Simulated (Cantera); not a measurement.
What does this Cantera script print?

```python
import numpy as np
import cantera as ct

gas = ct.Solution("gri30.yaml")
gas.TPX = 1475, 500000, {'C2H4': 1, 'O2': 1.43, 'N2': 5.37}
reactor = ct.IdealGasConstPressureReactor(gas, energy="on", clone=False)
net = ct.ReactorNet([reactor])
net.rtol, net.atol = 1e-08, 1e-16
show = ['C2H4', 'O2', 'CH2O', 'CH2', 'HCN', 'CO2', 'H2O']
times = np.geomspace(2e-06, 0.2, 12)

steps = ct.SolutionArray(gas, extra=["t"])
rows = []
print(f"{'t/s':>10s}{'T/K':>9s}{'P/Pa':>11s}" + "".join(f"{s:>11s}" for s in show))
for t in times:
    while net.time < t:
        t_next = net.step()
        steps.append(gas.state, t=t_next)
    rows.append([np.interp(t, steps.t, y) for y in (steps.T, steps.P, *steps(*show).X.T)])
    print(f"{t:10.3e}{rows[-1][0]:9.1f}{rows[-1][1]:11.4g}" + "".join(f"{x:11.3e}" for x in rows[-1][2:]))
rate = np.gradient(steps.T, steps.t)
print("integrator steps:", len(steps.t))
if steps.T.max() > steps.T[0] + 200:
    print(f"time of steepest temperature rise: {steps.t[rate.argmax()]:.4e} s")
gas.TPX = 1475, 500000, {'C2H4': 1, 'O2': 1.43, 'N2': 5.37}
gas.equilibrate("HP")
print(f"equilibrium (HP): T = {gas.T:.1f} K  " + "  ".join(f"{s} {gas[s].X[0]:.3e}" for s in show))
```

Output:

```
       t/s      T/K       P/Pa       C2H4         O2       CH2O        CH2        HCN        CO2        H2O
 2.000e-06   1475.0      5e+05  1.282e-01  1.833e-01  9.045e-08  1.036e-12  2.914e-17  1.317e-11  7.916e-08
 5.696e-06   1475.5      5e+05  1.279e-01  1.831e-01  4.223e-05  6.987e-09  2.839e-14  1.372e-07  3.917e-05
 1.622e-05   2801.8      5e+05  9.029e-06  1.870e-05  2.117e-05  8.911e-05  4.418e-04  1.857e-02  8.408e-02
 4.620e-05   2780.5      5e+05  1.450e-08  1.392e-05  4.484e-07  1.979e-06  2.943e-04  1.579e-02  7.385e-02
 1.316e-04   2763.1      5e+05  7.506e-16  2.112e-05  5.244e-08  7.214e-11  6.844e-06  1.571e-02  7.287e-02
 3.748e-04   2763.5      5e+05  4.330e-16  2.206e-05  5.210e-08  4.738e-11  1.497e-06  1.576e-02  7.299e-02
 1.067e-03   2764.5      5e+05  4.148e-16  2.231e-05  5.206e-08  4.578e-11  1.072e-06  1.579e-02  7.309e-02
 3.040e-03   2764.7      5e+05  4.122e-16  2.235e-05  5.206e-08  4.556e-11  1.003e-06  1.579e-02  7.311e-02
 8.658e-03   2764.7      5e+05  4.122e-16  2.235e-05  5.206e-08  4.555e-11  1.003e-06  1.579e-02  7.311e-02
 2.466e-02   2764.7      5e+05  4.122e-16  2.235e-05  5.206e-08  4.555e-11  1.003e-06  1.579e-02  7.311e-02
 7.022e-02   2764.7      5e+05  4.122e-16  2.235e-05  5.206e-08  4.555e-11  1.003e-06  1.579e-02  7.311e-02
 2.000e-01   2764.7      5e+05  4.122e-16  2.235e-05  5.206e-08  4.555e-11  1.003e-06  1.579e-02  7.311e-02
integrator steps: 1574
time of steepest temperature rise: 9.5649e-06 s
equilibrium (HP): T = 2764.7 K  C2H4 4.472e-16  O2 2.235e-05  CH2O 5.206e-08  CH2 4.911e-11  HCN 1.003e-06  CO2 1.579e-02  H2O 7.311e-02
```

Model: GRI-Mech 3.0 (53 species, 325 reactions), integrated in Cantera. GRI-Mech 3.0 was tuned for natural gas; its chemistry of ethylene as a main component is partial and can be far from experiment.
